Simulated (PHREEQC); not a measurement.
PHREEQC input (Pitzer model, pitzer.dat):

```
SOLUTION 1
  temp 25
  units mmol/kgw
  pH 2.11
  Na 62.6
  K 4.8
  Ca 2.82
  Mg 15.2
  Cl 26.4
  S(6) 44.5
END
```

Output (species under 1e-10 mol/kgw left out):

```
Initial solution 1.

-----------------------------Solution composition------------------------------

	Elements           Molality       Moles

	Ca                2.820e-03   2.820e-03
	Cl                2.640e-02   2.640e-02
	K                 4.800e-03   4.800e-03
	Mg                1.520e-02   1.520e-02
	Na                6.260e-02   6.260e-02
	S(6)              4.450e-02   4.450e-02

----------------------------Description of solution----------------------------

                                       pH  =   2.110
                                       pe  =   4.000
    Specific Conductance (µS/cm,  25°C)  = 12693
                        Density (g/cm³)  =   1.00333
                               Volume (L)  =   1.00400
                        Activity of water  =   0.998
                 Ionic strength (mol/kgw)  =   1.644e-01
                       Mass of water (kg)  =   1.000e+00
                 Total alkalinity (eq/kg)  =  -1.920e-02
                       Temperature (°C)  =  25.00
                  Electrical balance (eq)  =   7.238e-03
 Percent error, 100*(Cat-|An|)/(Cat+|An|)  =   3.28
                               Iterations  =  11
                         Gamma iterations  =   4
                      Osmotic coefficient  =   0.82849
                         Density of water  =   0.99704
                                  Total H  = 1.110316e+02
                                  Total O  = 5.568422e+01

----------------------------Distribution of species----------------------------

                                                    MacInnes  MacInnes
                                MacInnes       Log       Log       Log    mole V
   Species          Molality    Activity  Molality  Activity     Gamma  cm³/mol

   H+              1.061e-02   7.762e-03    -1.974    -2.110    -0.136      0.00
   H2O             5.551e+01   9.975e-01     1.744    -0.001     0.000     18.07
Ca            2.820e-03
   Ca+2            2.820e-03   6.247e-04    -2.550    -3.204    -0.655    -17.28
Cl            2.640e-02
   Cl-             2.640e-02   1.931e-02    -1.578    -1.714    -0.136     18.42
K             4.800e-03
   K+              4.800e-03   3.533e-03    -2.319    -2.452    -0.133      9.31
Mg            1.520e-02
   Mg+2            1.520e-02   3.965e-03    -1.818    -2.402    -0.584    -20.99
Na            6.260e-02
   Na+             6.260e-02   4.697e-02    -1.203    -1.328    -0.125     -0.98
S(6)          4.450e-02
   SO4-2           3.591e-02   8.617e-03    -1.445    -2.065    -0.620     16.28
   HSO4-           8.588e-03   6.372e-03    -2.066    -2.196    -0.130     40.62

------------------------------Saturation indices-------------------------------

  Phase               SI** log IAP   log K(298 K,   1 atm)

  Arcanite         -5.09     -6.97   -1.88  K2SO4
  Bischofite      -10.43     -5.84    4.59  MgCl2:6H2O
  Brucite         -15.29    -26.17  -10.88  Mg(OH)2
  Carnallite      -14.43    -10.00    4.42  KMgCl3:6H2O
  Epsomite         -2.63     -4.47   -1.85  MgSO4:7H2O
  Glaserite        -9.01    -12.81   -3.80  NaK3(SO4)2
  Glauberite       -4.64     -9.99   -5.35  Na2Ca(SO4)2
  Goergeyite       -3.95    -33.31  -29.37  K2Ca5(SO4)6H2O
  Gypsum           -0.67     -5.27   -4.60  CaSO4:2H2O
  H2O(g)           -1.50     -0.00    1.50  H2O
  Halite           -4.62     -3.04    1.58  NaCl
  Hexahydrite      -2.91     -4.47   -1.57  MgSO4:6H2O
  Kainite          -8.44     -8.64   -0.19  KMgClSO4:3H2O
  Kieserite        -4.20     -4.47   -0.27  MgSO4:H2O
  Leonhardite      -3.58     -4.47   -0.89  MgSO4:4H2O
  Leonite          -7.46    -11.44   -3.98  K2Mg(SO4)2:4H2O
  MgCl2_2H2O      -20.39     -5.83   14.56  MgCl2:2H2O
  MgCl2_4H2O      -12.81     -5.83    6.98  MgCl2:4H2O
  Mirabilite       -3.49     -4.73   -1.24  Na2SO4:10H2O
  Misenite        -35.92    -46.73  -10.81  K8H6(SO4)7
  Pentahydrite     -3.19     -4.47   -1.28  MgSO4:5H2O
  Polyhalite       -8.23    -21.97  -13.74  K2MgCa2(SO4)4:2H2O
  Portlandite     -21.79    -26.98   -5.19  Ca(OH)2
  Schoenite        -7.11    -11.44   -4.33  K2Mg(SO4)2:6H2O
  Sylvite          -5.07     -4.17    0.90  KCl
  Syngenite        -5.81    -12.24   -6.43  K2Ca(SO4)2:H2O
  Thenardite       -4.42     -4.72   -0.30  Na2SO4

**For a gas, SI = log10(fugacity). Fugacity = pressure * phi / 1 atm.
  For ideal gases, phi = 1.
```

No solid was allowed to form. Rows of some solids may be left out of the saturation table. The pe isn't typed and stays at its default of 4, so the indices of metals, sulfur and redox gases mean little.
